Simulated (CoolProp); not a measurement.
R1234ze(Z) at 290.33 K and 0.0614 MPa is throttled through a valve to 0.00981 MPa with no heat exchange. Each further row changes one setting.

Computed with CoolProp (reference Helmholtz-energy equation of state, Akasaka 2019).

```csv
case,temperature change (K),final density (kg/m³)
as stated,-2.3,0.469
outlet pressure 0.00294 MPa,-2.6,0.140
outlet pressure 0.0128 MPa,-2.1,0.613
```
